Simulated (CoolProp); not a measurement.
A single-stage vapour-compression cycle with the fluid: evaporating at 289.15 K (dew point), condensing at 314.15 K (bubble point), superheat 5 K, subcooling 8 K, compressor efficiency 0.8, no pressure losses. The same conditions are run with several fluids, on thermodynamics alone (safety and materials aside).

Values from CoolProp's reference Helmholtz-energy equation of state of each fluid (R227EA: Lemmon 2016; R407C: Lemmon 2003; R365MFC: Lemmon 2016; R1234yf: Lemmon 2022; dimethyl ether: Wu 2011; CF3OCH3 (HFE-143m): Akasaka 2012). Blends and air are pseudo-pure fits.

```tsv
fluid	cooling COP	pressure ratio	discharge temperature (K)	refrigerating effect (kJ/kg)	volumetric capacity (kJ/m³)
R227EA	8.52	2.11	315.1	…	2680
R407C	6.75	2.30	336.2	173	5560
R365MFC	8.92	2.68	…	181	435
R1234yf	8.48	…	319.8	134	3780
dimethyl ether	8.72	2.02	329.8	380	3560
CF3OCH3 (HFE-143m)	8.62	2.04	322.4	…	3370
```

Problem. What belongs in the gaps?

Solution. 
- R227EA, refrigerating effect (kJ/kg): 101
- R365MFC, discharge temperature (K): 316.2
- R1234yf, pressure ratio: 1.99
- CF3OCH3 (HFE-143m), refrigerating effect (kJ/kg): 166
